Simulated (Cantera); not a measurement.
Charge: 1 mol CHF3, 0.56 mol CH4, held at 1275 K and 720 Pa.

Equilibrium computed with Cantera from the NASA thermochemical tables; the gas is ideal and each condensed phase is pure. Candidate condensed phases: C, C6H6, C7H8, C8H18; 95 gas species. The numbers say what is thermodynamically allowed, not how fast it happens.

Base state: HF 0.962, H2 0.0385 (mole fractions); condensed: C(graphite).

### Question
What changes in the equilibrium state with this change: CH4 from 0.56 to 0.38 mol?

### Answer
| species | before | after |
|---|---|---|
| HF | 0.962 | 0.955 |
| CF4 | <1e-9 | 0.0455 |
| H2 | 0.0385 | 6.51e-9 |
| C(graphite), mol | 1.56 | 1.26 |
Gases not in the tables: C2F6 and larger saturated fluorocarbons.
